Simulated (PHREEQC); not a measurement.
Part of a PHREEQC output (ion-association model, wateq4f.dat) (species under 1e-09 mol/kgw left out):

```
Initial solution 1.

-----------------------------Solution composition------------------------------

	Elements           Molality       Moles

	Ag                5.200e-03   5.200e-03
	N(5)              1.118e-02   1.118e-02
	S(6)              2.600e-03   2.600e-03
	Zn                8.800e-05   8.800e-05

----------------------------Description of solution----------------------------

                                       pH  =   2.074      Charge balance
                                       pe  =   4.000
                        Activity of water  =   1.000
                 Ionic strength (mol/kgw)  =   1.578e-02
                       Mass of water (kg)  =   1.000e+00
                 Total alkalinity (eq/kg)  =  -1.100e-02
                       Temperature (°C)  =  67.00
                  Electrical balance (eq)  =   1.244e-16
 Percent error, 100*(Cat-|An|)/(Cat+|An|)  =   0.00
                               Iterations  =  10
                                  Total H  = 1.110234e+02
                                  Total O  = 5.555014e+01

----------------------------Distribution of species----------------------------

                                               Log       Log       Log    mole V
   Species          Molality    Activity  Molality  Activity     Gamma  cm³/mol

   H+              9.465e-03   8.426e-03    -2.024    -2.074    -0.050      0.00
   H2O             5.551e+01   9.995e-01     1.744    -0.000     0.000     18.39
Ag            5.200e-03
   Ag+             5.100e-03   4.450e-03    -2.292    -2.352    -0.059     (0)
   AgSO4-          7.804e-05   6.808e-05    -4.108    -4.167    -0.059     (0)
   AgNO3           2.200e-05   2.208e-05    -4.658    -4.656     0.002     (0)
N(5)          1.118e-02
   NO3-            1.115e-02   9.674e-03    -1.953    -2.014    -0.062     (0)
   AgNO3           2.200e-05   2.208e-05    -4.658    -4.656     0.002     (0)
S(6)          2.600e-03
   HSO4-           1.535e-03   1.341e-03    -2.814    -2.872    -0.059     (0)
   SO4-2           9.785e-04   5.753e-04    -3.009    -3.240    -0.231     (0)
   AgSO4-          7.804e-05   6.808e-05    -4.108    -4.167    -0.059     (0)
   ZnSO4           8.495e-06   8.526e-06    -5.071    -5.069     0.002     (0)
   Zn(SO4)2-2      5.182e-08   3.003e-08    -7.285    -7.522    -0.237     (0)
Zn            8.800e-05
   Zn+2            7.945e-05   4.762e-05    -4.100    -4.322    -0.222     (0)
   ZnSO4           8.495e-06   8.526e-06    -5.071    -5.069     0.002     (0)
   Zn(SO4)2-2      5.182e-08   3.003e-08    -7.285    -7.522    -0.237     (0)

------------------------------Saturation indices-------------------------------

  Phase               SI** log IAP   log K(340 K,   1 atm)

  Ag2O            -12.19     -0.55   11.64  Ag2O
  AgMetal           4.87     -6.35  -11.23  Ag
  Bianchite        -5.78     -7.56   -1.78  ZnSO4:6H2O
  Goslarite        -5.90     -7.56   -1.66  ZnSO4:7H2O
  H2(g)           -12.15    -15.46   -3.31  H2
  H2O(g)           -0.56     -0.00    0.56  H2O
  O2(g)           -46.50    -49.58   -3.08  O2
  Zincite(c)       -9.34     -0.17    9.16  ZnO
  Zincosite        -8.83     -7.56    1.27  ZnSO4
  Zn(NO3)2:6H2O   -12.29     -8.35    3.94  Zn(NO3)2:6H2O
  Zn(OH)2-a       -12.62     -0.17   12.45  Zn(OH)2
  Zn(OH)2-b       -11.92     -0.17   11.75  Zn(OH)2
  Zn(OH)2-c       -12.37     -0.17   12.20  Zn(OH)2
  Zn(OH)2-e       -11.67     -0.17   11.50  Zn(OH)2
  Zn(OH)2-g       -11.88     -0.17   11.71  Zn(OH)2
  Zn2(OH)2SO4     -15.24     -7.74    7.50  Zn2(OH)2SO4
  Zn3O(SO4)2      -28.71    -15.30   13.41  ZnO:2ZnSO4
  Zn4(OH)6SO4     -36.48     -8.08   28.40  Zn4(OH)6SO4
  ZnMetal         -34.75    -12.32   22.43  Zn
  ZnO(a)          -11.48     -0.17   11.31  ZnO
  ZnSO4:H2O        -6.03     -7.56   -1.53  ZnSO4:H2O

**For a gas, SI = log10(fugacity). Fugacity = pressure * phi / 1 atm.
  For ideal gases, phi = 1.
```

What share of the S does its main species hold, and what mean charge does dissolved S carry?

HSO4- holds 59 % of the S; over all its species the charge per S is -1.37.

This is a speciation only: nothing precipitates in the calculation. Constants without temperature data keep their 25 °C values here. Rows of some solids may be left out of the saturation table. The pe isn't typed and stays at its default of 4, so the indices of metals, sulfur and redox gases mean little. Solids whose constants lack an enthalpy keep their 25 °C log K in the table.
